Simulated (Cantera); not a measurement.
Charge: 1 mol CHF3, 0.074 mol F2, held at 698.15 K and 12.0 Torr.

Equilibrium computed with Cantera from the NASA thermochemical tables; the gas is ideal and each condensed phase is pure. Candidate condensed phases: C, C6H6, C7H8, C8H18; 95 gas species. Condensed phases not in the tables: fluorocarbon polymer. Gases not in the tables: C2F6 and larger saturated fluorocarbons. Kinetics and transport are ignored.

Base state: HF 0.651, CF4 0.349 (mole fractions); condensed: C(graphite).

Task: What changes in the equilibrium state with this change: CHF3 replaced by CCl4?

Result: 
| species | before | after |
|---|---|---|
| Cl2 | 0 | 0.967 |
| CF4 | 0.349 | 0.0143 |
| CCl4 | 0 | 0.0115 |
| HF | 0.651 | 0 |
| CClF3 | 0 | 0.00364 |
| CCl2F2 | 0 | 0.00208 |
| C(graphite), mol | 0.463 | 0.934 |
Gases not in the tables: C2F6 and larger saturated fluorocarbons, chlorinated aromatics.
